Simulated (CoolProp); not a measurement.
A single-stage vapour-compression cycle with the fluid: evaporating at 195.15 K (dew point), condensing at 249.15 K (bubble point), superheat 5 K, subcooling 5 K, compressor efficiency 0.6, no pressure losses. The same conditions are run with several fluids, on thermodynamics alone (safety and materials aside).

Computed with CoolProp (reference Helmholtz-energy equation of state of each fluid (carbonyl sulfide: Lemmon 2006; R143a: Lemmon and Jacobsen 2000; fluoroethane (R161): Wu 2012; ethane: Bücker 2006; R125: Lemmon 2005; CHF3 (R23): Penoncello 2003)).

```json
[
 {"fluid": "carbonyl sulfide", "cooling COP": "1.73", "pressure ratio": "13.1", "discharge temperature (K)": "427.2", "refrigerating effect (kJ/kg)": "272", "volumetric capacity (kJ/m³)": "224"},
 {"fluid": "R143a", "cooling COP": "1.78", "pressure ratio": "15.1", "discharge temperature (K)": "325.4", "refrigerating effect (kJ/kg)": "186", "volumetric capacity (kJ/m³)": "171"},
 {"fluid": "fluoroethane (R161)", "cooling COP": "1.78", "pressure ratio": "18.1", "discharge temperature (K)": "375.8", "refrigerating effect (kJ/kg)": "375", "volumetric capacity (kJ/m³)": "109"},
 {"fluid": "ethane", "cooling COP": "1.69", "pressure ratio": "7.32", "discharge temperature (K)": "335.1", "refrigerating effect (kJ/kg)": "352", "volumetric capacity (kJ/m³)": "…"},
 {"fluid": "R125", "cooling COP": "…", "pressure ratio": "16.3", "discharge temperature (K)": "306.2", "refrigerating effect (kJ/kg)": "128", "volumetric capacity (kJ/m³)": "166"},
 {"fluid": "CHF3 (R23)", "cooling COP": "1.66", "pressure ratio": "9.67", "discharge temperature (K)": "355.8", "refrigerating effect (kJ/kg)": "175", "volumetric capacity (kJ/m³)": "…"}
]
```

Question: What belongs in the gaps?

Answer: 
- ethane, volumetric capacity (kJ/m³): 1150
- R125, cooling COP: 1.76
- CHF3 (R23), volumetric capacity (kJ/m³): 977
